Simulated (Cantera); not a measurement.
Cantera run, input and output.

```python
import numpy as np
import cantera as ct

gas = ct.Solution("gri30.yaml")
gas.TPX = 1598, 1000000, {'C2H4': 1, 'O2': 1.5, 'N2': 5.64}
reactor = ct.IdealGasReactor(gas, energy="on", clone=False)
net = ct.ReactorNet([reactor])
net.rtol, net.atol = 1e-08, 1e-16
show = ['C2H4', 'O2', 'H2O', 'OH', 'HCO']
times = np.geomspace(7e-06, 7, 11)

steps = ct.SolutionArray(gas, extra=["t"])
rows = []
print(f"{'t/s':>10s}{'T/K':>9s}{'P/Pa':>11s}" + "".join(f"{s:>11s}" for s in show))
for t in times:
    while net.time < t:
        t_next = net.step()
        steps.append(gas.state, t=t_next)
    rows.append([np.interp(t, steps.t, y) for y in (steps.T, steps.P, *steps(*show).X.T)])
    print(f"{t:10.3e}{rows[-1][0]:9.1f}{rows[-1][1]:11.4g}" + "".join(f"{x:11.3e}" for x in rows[-1][2:]))
rate = np.gradient(steps.T, steps.t)
print("integrator steps:", len(steps.t))
if steps.T.max() > steps.T[0] + 200:
    print(f"time of steepest temperature rise: {steps.t[rate.argmax()]:.4e} s")
gas.TPX = 1598, 1000000, {'C2H4': 1, 'O2': 1.5, 'N2': 5.64}
gas.equilibrate("UV")
print(f"equilibrium (UV): T = {gas.T:.1f} K  " + "  ".join(f"{s} {gas[s].X[0]:.3e}" for s in show))
```

Result:

```
       t/s      T/K       P/Pa       C2H4         O2        H2O         OH        HCO
 7.000e-06   3237.9  2.436e+06  5.727e-15  1.711e-04  7.769e-02  5.717e-03  5.922e-06
 2.787e-05   3236.1  2.435e+06  5.484e-15  1.711e-04  7.758e-02  5.712e-03  5.927e-06
 1.109e-04   3236.0  2.435e+06  5.493e-15  1.709e-04  7.756e-02  5.709e-03  5.926e-06
 4.417e-04   3236.0  2.435e+06  5.493e-15  1.709e-04  7.756e-02  5.709e-03  5.926e-06
 1.758e-03   3236.0  2.435e+06  5.493e-15  1.709e-04  7.756e-02  5.709e-03  5.926e-06
 7.000e-03   3236.0  2.435e+06  5.493e-15  1.709e-04  7.756e-02  5.709e-03  5.926e-06
 2.787e-02   3236.0  2.435e+06  5.493e-15  1.709e-04  7.756e-02  5.709e-03  5.926e-06
 1.109e-01   3236.0  2.435e+06  5.493e-15  1.709e-04  7.756e-02  5.709e-03  5.926e-06
 4.417e-01   3236.0  2.435e+06  5.493e-15  1.709e-04  7.756e-02  5.709e-03  5.926e-06
 1.758e+00   3236.0  2.435e+06  5.493e-15  1.709e-04  7.756e-02  5.709e-03  5.926e-06
 7.000e+00   3236.0  2.435e+06  5.493e-15  1.709e-04  7.756e-02  5.709e-03  5.926e-06
integrator steps: 1355
time of steepest temperature rise: 2.7137e-06 s
equilibrium (UV): T = 3236.0 K  C2H4 5.858e-15  O2 1.709e-04  H2O 7.756e-02  OH 5.709e-03  HCO 5.926e-06
```

Computed with Cantera and GRI-Mech 3.0 (53 species, 325 reactions). GRI-Mech 3.0 was tuned for natural gas; its chemistry of ethylene as a main component is partial and can be far from experiment. Above 3000 K some thermodynamic fits are extrapolated.
